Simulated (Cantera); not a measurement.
A perfectly stirred reactor is fed with C2H4 : O2 : N2 = 1 : 5.08 : 37.1 (molar parts), equivalence ratio 0.59, at 4.64 atm; it is adiabatic with a 675 K inlet, and is followed from long to short residence time, starting on the burning branch (τ in s: 0.086, 0.038, 0.017, 0.0074, 0.0033, 0.0015, 0.00064, 0.00029, 0.00013, 5.6e-05).

Model: GRI-Mech 3.0 (53 species, 325 reactions), integrated in Cantera. GRI-Mech 3.0 was tuned for natural gas; its chemistry of ethylene as a main component is partial and can be far from experiment.

Problem. What does this change do: O2 5.08 to 8 parts?

Solution. 
| quantity | before | after |
|---|---|---|
| blow-out, bracketed by the residence times tried | burning at 0.640 ms, out at 0.290 ms | burning at 1.50 ms, out at 0.640 ms |
| x(C2H4) at τ = 86.0 ms | 7.58e-6 | 9.85e-6 |
| x(O2) at τ = 86.0 ms | 0.0483 | 0.109 |
| x(C2H6) at τ = 86.0 ms | 4.62e-11 | 8.84e-11 |
| x(C2H2) at τ = 86.0 ms | 2.39e-6 | 1.40e-6 |
| x(CH2) at τ = 86.0 ms | 2.70e-9 | 8.67e-10 |
| x(C2H4) at τ = 1.50 ms | 8.71e-5 | 0.000132 |
| x(O2) at τ = 1.50 ms | 0.0502 | 0.111 |
| x(C2H6) at τ = 1.50 ms | 9.90e-9 | 2.79e-8 |
| x(C2H2) at τ = 1.50 ms | 7.37e-6 | 4.54e-6 |
| x(CH2) at τ = 1.50 ms | 1.70e-7 | 6.44e-8 |

Problem. What does this change do: inlet temperature 675 to 375 K?

Solution. 
```
quantity                                                                        before                               after
------------------------------------------------  ------------------------------------  ----------------------------------
blow-out, bracketed by the residence times tried  burning at 0.640 ms, out at 0.290 ms  burning at 38.0 ms, out at 17.0 ms
x(C2H4) at τ = 86.0 ms                                                         7.58e-6                             6.20e-5
x(O2) at τ = 86.0 ms                                                            0.0483                              0.0491
x(C2H6) at τ = 86.0 ms                                                        4.62e-11                             2.52e-8
x(C2H2) at τ = 86.0 ms                                                         2.39e-6                             3.03e-6
x(CH2) at τ = 86.0 ms                                                          2.70e-9                             1.78e-9
x(C2H4) at τ = 1.50 ms                                                         8.71e-5                              0.0232
x(O2) at τ = 1.50 ms                                                            0.0502                               0.118
x(C2H6) at τ = 1.50 ms                                                         9.90e-9                              <1e-12
x(C2H2) at τ = 1.50 ms                                                         7.37e-6                              <1e-12
x(CH2) at τ = 1.50 ms                                                          1.70e-7                              <1e-12
```
